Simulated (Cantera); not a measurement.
Feed: 1 mol CHF₃, 0.023 mol F₂, 5.8 mol H₂, at 1.30 mbar.

These are equilibrium values from Cantera (NASA tables, ideal gas, pure condensed phases), not measurements of a reactor. Candidate condensed phases: C, C₆H₆, C₇H₈, C₈H₁₈; 110 gas species. Ions and electrons are included (thermal ionisation). Equilibrium is a limit: real reactors are often held back by kinetics, nucleation or transport. All values below are at 3000 K.

Base state: H 0.706, HF 0.197, F 0.0331, H₂ 0.0260, C₃ 0.0158, C 0.0157, C₂ 0.00397, CF 0.00154 (mole fractions); condensed: gas only.

Q: What changes in the equilibrium state with this change: pressure from 1.30 mbar to 25.0 Pa?

A: 
| species | before | after |
|---|---|---|
| H | 0.706 | 0.738 |
| HF | 0.197 | 0.112 |
| F | 0.0331 | 0.0940 |
| H₂ | 0.0260 | 0.00547 |
| C | 0.0157 | 0.0363 |
| C₃ | 0.0158 | 0.00716 |
| C₂H₂ (acetylene) | 0.000263 | 1.09e-5 |
| C₅ | 4.70e-5 | 4.20e-6 |
| C₄ | 2.15e-5 | 4.33e-6 |
